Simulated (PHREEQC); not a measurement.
Part of a PHREEQC output (ion-association model, wateq4f.dat) (species under 1e-09 mol/kgw left out):

```
Initial solution 1.

-----------------------------Solution composition------------------------------

	Elements           Molality       Moles

	B                 1.700e-03   1.700e-03
	Cu(2)             8.500e-04   8.500e-04
	F                 6.800e-03   6.800e-03
	Na                3.400e-03   3.400e-03
	S(6)              2.800e-03   2.800e-03

----------------------------Description of solution----------------------------

                                       pH  =   2.725      Charge balance
                                       pe  =   4.000
                        Activity of water  =   1.000
                 Ionic strength (mol/kgw)  =   9.833e-03
                       Mass of water (kg)  =   1.000e+00
                 Total alkalinity (eq/kg)  =  -7.300e-03
                       Temperature (°C)  =  25.00
                  Electrical balance (eq)  =  -7.259e-13
 Percent error, 100*(Cat-|An|)/(Cat+|An|)  =  -0.00
                               Iterations  =  11
                                  Total H  = 1.110200e+02
                                  Total O  = 5.552012e+01

----------------------------Distribution of species----------------------------

                                               Log       Log       Log    mole V
   Species          Molality    Activity  Molality  Activity     Gamma  cm³/mol

   H+              2.059e-03   1.882e-03    -2.686    -2.725    -0.039      0.00
   H2O             5.551e+01   9.998e-01     1.744    -0.000     0.000     18.07
B             1.700e-03
   H3BO3           8.261e-04   8.280e-04    -3.083    -3.082     0.001     (0)
   BF4-            7.109e-04   6.383e-04    -3.148    -3.195    -0.047     (0)
   BF3OH-          1.050e-04   9.432e-05    -3.979    -4.025    -0.047     (0)
   BF2(OH)2-       5.767e-05   5.178e-05    -4.239    -4.286    -0.047     (0)
   BF(OH)3-        3.240e-07   2.909e-07    -6.490    -6.536    -0.047     (0)
Cu(2)         8.500e-04
   Cu+2            6.935e-04   4.697e-04    -3.159    -3.328    -0.169     (0)
   CuSO4           1.481e-04   1.484e-04    -3.829    -3.828     0.001     (0)
   CuF+            8.357e-06   7.543e-06    -5.078    -5.122    -0.045     (0)
   CuOH+           2.766e-09   2.495e-09    -8.558    -8.603    -0.045     (0)
F             6.800e-03
   HF              2.485e-03   2.491e-03    -2.605    -2.604     0.001     (0)
   F-              9.797e-04   8.825e-04    -3.009    -3.054    -0.045     (0)
   BF4-            7.109e-04   6.383e-04    -3.148    -3.195    -0.047     (0)
   BF3OH-          1.050e-04   9.432e-05    -3.979    -4.025    -0.047     (0)
   BF2(OH)2-       5.767e-05   5.178e-05    -4.239    -4.286    -0.047     (0)
   H2F2            1.613e-05   1.617e-05    -4.792    -4.791     0.001     (0)
   HF2-            9.363e-06   8.434e-06    -5.029    -5.074    -0.045     (0)
   CuF+            8.357e-06   7.543e-06    -5.078    -5.122    -0.045     (0)
   NaF             1.544e-06   1.547e-06    -5.811    -5.810     0.001     (0)
   BF(OH)3-        3.240e-07   2.909e-07    -6.490    -6.536    -0.047     (0)
Na            3.400e-03
   Na+             3.372e-03   3.047e-03    -2.472    -2.516    -0.044     (0)
   NaSO4-          2.610e-05   2.364e-05    -4.583    -4.626    -0.043     (0)
   NaF             1.544e-06   1.547e-06    -5.811    -5.810     0.001     (0)
S(6)          2.800e-03
   SO4-2           2.312e-03   1.548e-03    -2.636    -2.810    -0.174     (0)
   HSO4-           3.135e-04   2.832e-04    -3.504    -3.548    -0.044     (0)
   CuSO4           1.481e-04   1.484e-04    -3.829    -3.828     0.001     (0)
   NaSO4-          2.610e-05   2.364e-05    -4.583    -4.626    -0.043     (0)

------------------------------Saturation indices-------------------------------

  Phase               SI** log IAP   log K(298 K,   1 atm)

  Antlerite       -10.18     -1.89    8.29  Cu3(OH)4SO4
  Brochantite     -15.11      0.23   15.34  Cu4(OH)6SO4
  Chalcanthite     -3.50     -6.14   -2.64  CuSO4:5H2O
  Cu(OH)2          -6.52      2.12    8.64  Cu(OH)2
  CuF2             -8.82     -9.44   -0.62  CuF2
  CuF2:2H2O        -4.89     -9.44   -4.55  CuF2:2H2O
  CuOCuSO4        -15.55     -4.02   11.53  CuO:CuSO4
  CuSO4            -9.15     -6.14    3.01  CuSO4
  H2(g)           -13.45    -16.60   -3.15  H2
  H2O(g)           -1.51     -0.00    1.51  H2O
  Langite         -16.56      0.23   16.79  Cu4(OH)6SO4:H2O
  Mirabilite       -6.73     -7.84   -1.11  Na2SO4:10H2O
  O2(g)           -56.29    -59.18   -2.89  O2
  Tenorite         -5.50      2.12    7.62  CuO
  Thenardite       -7.66     -7.84   -0.18  Na2SO4

**For a gas, SI = log10(fugacity). Fugacity = pressure * phi / 1 atm.
  For ideal gases, phi = 1.
```

Problem. What share of the F does its main species hold, and what mean charge does dissolved F carry?

Solution. BF4- holds 42 % of the F; over all its species the charge per F is -0.27.

No solid was allowed to form. Real BF4- forms and hydrolyses slowly; the run takes it at equilibrium. Rows of some solids may be left out of the saturation table. The pe isn't typed and stays at its default of 4, so the indices of metals, sulfur and redox gases mean little.
